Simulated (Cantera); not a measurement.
A freely propagating, adiabatic, planar premixed flame of C₂H₆ : O₂ : N₂ = 1 : 4.32 : 16.2 (molar parts), equivalence ratio 0.81, unburnt at 525 K and 0.109 atm; mixture-averaged transport, grid criteria slope 0.08 and curve 0.16, no radiation.

Model: GRI-Mech 3.0 (53 species, 325 reactions), integrated in Cantera. Burning velocities carry a grid error of a few per cent, more on coarse grids.

What does this change do: 0.41 parts H2 added?


```tsv
quantity	before	after
laminar burning velocity	126 cm/s	144 cm/s
thermal thickness	2.41 mm	2.25 mm
peak x(CH₄)	0.00148	0.00185
peak x(C₂H)	6.88e-7	8.33e-7
peak x(CO)	0.0546	0.0561
peak x(C₂H₂)	0.000456	0.000486
```

What does this change do: N2 16.2 to 13 parts?


```json
[
 {"quantity": "laminar burning velocity", "before": "126 cm/s", "after": "163 cm/s"},
 {"quantity": "thermal thickness", "before": "2.41 mm", "after": "1.98 mm"},
 {"quantity": "peak x(CH₄)", "before": "0.00148", "after": "0.00175"},
 {"quantity": "peak x(C₂H)", "before": "6.88e-7", "after": "1.62e-6"},
 {"quantity": "peak x(CO)", "before": "0.0546", "after": "0.0656"},
 {"quantity": "peak x(C₂H₂)", "before": "0.000456", "after": "0.000661"}
]
```
